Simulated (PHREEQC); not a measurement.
Single salt, acid or base with spent oxide etchant: speciation

Solution A (0.078 mol/kgw CaCl2) is mixed with solution B (0.2 mol HF, 0.00018 mol H2SiF6, 0.00032 mol H3AsO4 and 0.00067 mol H2SO4 per kg of water) at 20 °C; shares are by mass of water, 1 kg in all. Oxygen is held at 0.21 atm. CO2 from the air is kept out. The run lets Gypsum, Fluorite, Portlandite, Quartz, Ca3(AsO4)2:4w precipitate or redissolve, and no other solid.

The series has 11 steps of share of solution B, from 0 to 1.

Computed with PHREEQC (ion-association model, wateq4f.dat).

Question: Which solids form, in which order, and at which step of the series does each first stand?

Answer: Fluorite from share of solution B = 0.1 (pH 1.81), last present at share of solution B = 0.9.

wateq4f.dat counts part of the HF as a dimer, H2F2, which phreeqc.dat doesn't know; its constant is uncertain. SiF6-2 is the database's only silicon fluoride. The database has no arsenate complexes of Ca.
